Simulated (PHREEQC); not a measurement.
Part of a PHREEQC output (ion-association model, phreeqc.dat) (species under 1e-09 mol/kgw left out):

```
Initial solution 1.

-----------------------------Solution composition------------------------------

	Elements           Molality       Moles

	Cl                8.110e-01   8.110e-01
	Cu(2)             7.600e-02   7.600e-02
	Na                9.000e-03   9.000e-03

----------------------------Description of solution----------------------------

                                       pH  =   0.312      Charge balance
                                       pe  =   4.000
    Specific Conductance (µS/cm,  20°C)  = 169862
                        Density (g/cm³)  =   1.01890
                               Volume (L)  =   1.01526
                        Activity of water  =   0.974
                 Ionic strength (mol/kgw)  =   8.405e-01
                       Mass of water (kg)  =   1.000e+00
                 Total alkalinity (eq/kg)  =  -6.500e-01
                       Temperature (°C)  =  20.00
                  Electrical balance (eq)  =  -1.711e-16
 Percent error, 100*(Cat-|An|)/(Cat+|An|)  =  -0.00
                               Iterations  =  11
                                  Total H  = 1.116624e+02
                                  Total O  = 5.550622e+01

----------------------------Distribution of species----------------------------

                                               Log       Log       Log    mole V
   Species          Molality    Activity  Molality  Activity     Gamma  cm³/mol

   H+              6.500e-01   4.872e-01    -0.187    -0.312    -0.125      0.00
   H2O             5.551e+01   9.741e-01     1.744    -0.011     0.000     18.05
Cl            8.110e-01
   Cl-             7.865e-01   4.878e-01    -0.104    -0.312    -0.208     18.69
   CuCl+           1.955e-02   1.204e-02    -1.709    -1.919    -0.211      3.43
   CuCl2           2.459e-03   2.984e-03    -2.609    -2.525     0.084     24.79
   CuCl3-          7.665e-06   4.720e-06    -5.115    -5.326    -0.211     (0)
   CuCl4-2         5.652e-08   1.026e-08    -7.248    -7.989    -0.741     (0)
Cu(2)         7.600e-02
   Cu+2            5.398e-02   1.176e-02    -1.268    -1.930    -0.662    -25.23
   CuCl+           1.955e-02   1.204e-02    -1.709    -1.919    -0.211      3.43
   CuCl2           2.459e-03   2.984e-03    -2.609    -2.525     0.084     24.79
   CuCl3-          7.665e-06   4.720e-06    -5.115    -5.326    -0.211     (0)
   CuCl4-2         5.652e-08   1.026e-08    -7.248    -7.989    -0.741     (0)
Na            9.000e-03
   Na+             9.000e-03   6.529e-03    -2.046    -2.185    -0.139     -0.63

------------------------------Saturation indices-------------------------------

  Phase               SI** log IAP   log K(293 K,   1 atm)

  H2(g)            -8.66    -11.75   -3.09  H2
  H2O(g)           -1.65     -0.01    1.63  H2O
  Halite           -4.06     -2.50    1.57  NaCl
  O2(g)           -67.68    -70.54   -2.85  O2

**For a gas, SI = log10(fugacity). Fugacity = pressure * phi / 1 atm.
  For ideal gases, phi = 1.
```

**Question.** What share of the Cl does its main species hold, and what mean charge does dissolved Cl carry?

**Answer.** Cl- holds 97 % of the Cl; over all its species the charge per Cl is -0.95.

Precipitation was switched off in this run. Ionic strength above about 0.7 mol/kgw puts this run outside the model's range. Rows of some solids may be left out of the saturation table. The pe isn't typed and stays at its default of 4, so the indices of metals, sulfur and redox gases mean little.
